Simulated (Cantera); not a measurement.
What does this Cantera script print?

```python
import numpy as np
import cantera as ct

gas_names = [...]  # 47 gases of nasa_gas.yaml made of Cl, H, N, O, Si
cond_names = """
    H2O(s) H2O(L) NH4CL(a) NH4CL(b) Si(cr) Si(L) SiO2(Lqz) SiO2(hqz) SiO2(L) Si2N2O(s) Si3N4(a)
""".split()


# ... load() reads the species with a 1 bar reference pressure and builds the phases ...
atoms = {
    'SiH2Cl2': {'Si': 1, 'H': 2, 'CL': 2},
    'O3': {'O': 3},
    'N2': {'N': 2},
}
top_T = {'Si2N2O(s)': 2100, 'Si3N4(a)': 2400}  # K; cautious upper limits of use, not melting points


# ... equilibrate(T, P, feed) seeds the gas with the atoms and calls Mixture.equilibrate('TP', solver="vcs", rtol=1e-11, max_steps=5000) ...
results = []
P = 970  # Pa
for T in [798, 898, 998, 1098, 1198, 1298, 1398, 1498, 1598, 1698, 1798, 1898]:
    for m in [0.074, 0.098, 0.13, 0.17, 0.23, 0.3, 0.4, 0.54, 0.71, 0.94]:
        feed = {'SiH2Cl2': 1, 'O3': m, 'N2': 32}  # mol
        mix = equilibrate(T, P, feed)
        results.append((T, P, feed, dict(zip(mix.species_names, mix.species_moles))))

for T, P, feed, n in results:
    print(f"{T:7g} {feed['O3']:10.4g}  " + (" + ".join(c for c in cond_names if n.get(c, 0) > 1e-12) or "gas only"))
```

Output:

```
    798      0.074  Si2N2O(s) + Si3N4(a)
    798      0.098  Si2N2O(s) + Si3N4(a)
    798       0.13  Si2N2O(s) + Si3N4(a)
    798       0.17  SiO2(Lqz) + Si2N2O(s)
    798       0.23  SiO2(Lqz) + Si2N2O(s)
    798        0.3  SiO2(Lqz) + Si2N2O(s)
    798        0.4  SiO2(Lqz) + Si2N2O(s)
    798       0.54  SiO2(Lqz) + Si2N2O(s)
    798       0.71  SiO2(Lqz)
    798       0.94  SiO2(Lqz)
    898      0.074  Si2N2O(s) + Si3N4(a)
    898      0.098  Si2N2O(s) + Si3N4(a)
    898       0.13  Si2N2O(s) + Si3N4(a)
    898       0.17  SiO2(hqz) + Si2N2O(s)
    898       0.23  SiO2(hqz) + Si2N2O(s)
    898        0.3  SiO2(hqz) + Si2N2O(s)
    898        0.4  SiO2(hqz) + Si2N2O(s)
    898       0.54  SiO2(hqz) + Si2N2O(s)
    898       0.71  SiO2(hqz)
    898       0.94  SiO2(hqz)
    998      0.074  Si2N2O(s) + Si3N4(a)
    998      0.098  Si2N2O(s) + Si3N4(a)
    998       0.13  Si2N2O(s) + Si3N4(a)
    998       0.17  SiO2(hqz) + Si2N2O(s)
    998       0.23  SiO2(hqz) + Si2N2O(s)
    998        0.3  SiO2(hqz) + Si2N2O(s)
    998        0.4  SiO2(hqz) + Si2N2O(s)
    998       0.54  SiO2(hqz) + Si2N2O(s)
    998       0.71  SiO2(hqz)
    998       0.94  SiO2(hqz)
   1098      0.074  Si2N2O(s) + Si3N4(a)
   1098      0.098  Si2N2O(s) + Si3N4(a)
   1098       0.13  Si2N2O(s) + Si3N4(a)
   1098       0.17  SiO2(hqz) + Si2N2O(s)
   1098       0.23  SiO2(hqz) + Si2N2O(s)
   1098        0.3  SiO2(hqz) + Si2N2O(s)
   1098        0.4  SiO2(hqz) + Si2N2O(s)
   1098       0.54  SiO2(hqz) + Si2N2O(s)
   1098       0.71  SiO2(hqz)
   1098       0.94  SiO2(hqz)
   1198      0.074  Si2N2O(s) + Si3N4(a)
   1198      0.098  Si2N2O(s) + Si3N4(a)
   1198       0.13  Si2N2O(s) + Si3N4(a)
   1198       0.17  SiO2(hqz) + Si2N2O(s)
   1198       0.23  SiO2(hqz) + Si2N2O(s)
   1198        0.3  SiO2(hqz) + Si2N2O(s)
   1198        0.4  SiO2(hqz) + Si2N2O(s)
   1198       0.54  SiO2(hqz) + Si2N2O(s)
   1198       0.71  SiO2(hqz)
   1198       0.94  SiO2(hqz)
   1298      0.074  Si2N2O(s) + Si3N4(a)
   1298      0.098  Si2N2O(s) + Si3N4(a)
   1298       0.13  Si2N2O(s) + Si3N4(a)
   1298       0.17  SiO2(hqz) + Si2N2O(s)
   1298       0.23  SiO2(hqz) + Si2N2O(s)
   1298        0.3  SiO2(hqz) + Si2N2O(s)
   1298        0.4  SiO2(hqz) + Si2N2O(s)
   1298       0.54  SiO2(hqz) + Si2N2O(s)
   1298       0.71  SiO2(hqz)
   1298       0.94  SiO2(hqz)
   1398      0.074  Si2N2O(s) + Si3N4(a)
   1398      0.098  Si2N2O(s) + Si3N4(a)
   1398       0.13  Si2N2O(s)
   1398       0.17  SiO2(hqz) + Si2N2O(s)
   1398       0.23  SiO2(hqz) + Si2N2O(s)
   1398        0.3  SiO2(hqz) + Si2N2O(s)
   1398        0.4  SiO2(hqz) + Si2N2O(s)
   1398       0.54  SiO2(hqz) + Si2N2O(s)
   1398       0.71  SiO2(hqz)
   1398       0.94  SiO2(hqz)
   1498      0.074  Si2N2O(s) + Si3N4(a)
   1498      0.098  Si2N2O(s) + Si3N4(a)
   1498       0.13  Si2N2O(s)
   1498       0.17  SiO2(hqz) + Si2N2O(s)
   1498       0.23  SiO2(hqz) + Si2N2O(s)
   1498        0.3  SiO2(hqz) + Si2N2O(s)
   1498        0.4  SiO2(hqz) + Si2N2O(s)
   1498       0.54  SiO2(hqz) + Si2N2O(s)
   1498       0.71  SiO2(hqz)
   1498       0.94  SiO2(hqz)
   1598      0.074  Si2N2O(s) + Si3N4(a)
   1598      0.098  Si2N2O(s)
   1598       0.13  Si2N2O(s)
   1598       0.17  Si2N2O(s)
   1598       0.23  SiO2(hqz) + Si2N2O(s)
   1598        0.3  SiO2(hqz) + Si2N2O(s)
   1598        0.4  SiO2(hqz) + Si2N2O(s)
   1598       0.54  SiO2(hqz)
   1598       0.71  SiO2(hqz)
   1598       0.94  SiO2(hqz)
   1698      0.074  Si2N2O(s)
   1698      0.098  Si2N2O(s)
   1698       0.13  Si2N2O(s)
   1698       0.17  gas only
   1698       0.23  gas only
   1698        0.3  gas only
   1698        0.4  SiO2(L)
   1698       0.54  SiO2(L)
   1698       0.71  SiO2(L)
   1698       0.94  SiO2(L)
   1798      0.074  gas only
   1798      0.098  gas only
   1798       0.13  gas only
   1798       0.17  gas only
   1798       0.23  gas only
   1798        0.3  gas only
   1798        0.4  SiO2(L)
   1798       0.54  SiO2(L)
   1798       0.71  SiO2(L)
   1798       0.94  SiO2(L)
   1898      0.074  gas only
   1898      0.098  gas only
   1898       0.13  gas only
   1898       0.17  gas only
   1898       0.23  gas only
   1898        0.3  gas only
   1898        0.4  SiO2(L)
   1898       0.54  SiO2(L)
   1898       0.71  SiO2(L)
   1898       0.94  SiO2(L)
```

Equilibrium computed with Cantera from the NASA thermochemical tables; the gas is ideal and each condensed phase is pure. N2 is the only nitrogen source here; it is nearly inert below about 1500 K, so the nitride shown seldom forms there in practice. Mutual solubility and eutectic melting of coexisting phases are not modelled. The tables' values for SiCl3 are old estimates. The tables hold silica as quartz up to 1696 K and as liquid above; real silica turns to tridymite and cristobalite and melts near 1996 K.
